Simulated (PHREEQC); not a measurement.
4.1 g of hydrous ferric oxide (600 m²/g; 0.2 weak and 0.005 strong sites per Fe, Dzombak-Morel constants, diffuse double layer) in 1 kg of water with 0.05 mol/kgw of an inert sodium salt and 2.2e-05 mol/kgw CuSO4 and 0.0011 mol/kgw BaCl2, at 25 °C; the pH is set by adding NaOH or the inert anion's acid. Oxygen alone is held at its pressure in air (log pO2 = -0.68). CO2 from the air is kept out. Precipitation was switched off in this run.

Model: ion-association model, wateq4f.dat, run in PHREEQC.

Q: Predict Ba sorbed (%), surface charge σ (C/m²), surface potential ψ (mV) at pH = 8, 9.33, 11.33.

A: 
```json
[
 {"pH": "8", "Ba sorbed (%)": "21.3", "surface charge σ (C/m²)": "0.006", "surface potential ψ (mV)": "11"},
 {"pH": "9.33", "Ba sorbed (%)": "77.2", "surface charge σ (C/m²)": "-0.030", "surface potential ψ (mV)": "-49"},
 {"pH": "11.33", "Ba sorbed (%)": "100.0", "surface charge σ (C/m²)": "-0.159", "surface potential ψ (mV)": "-125"}
]
```

Along this series the solution becomes supersaturated in solids that the run did not let form, among them Barite. Species that the database lacks are ignored. The database's constant for dissolved Cu(OH)2 is higher than later reviews accept.
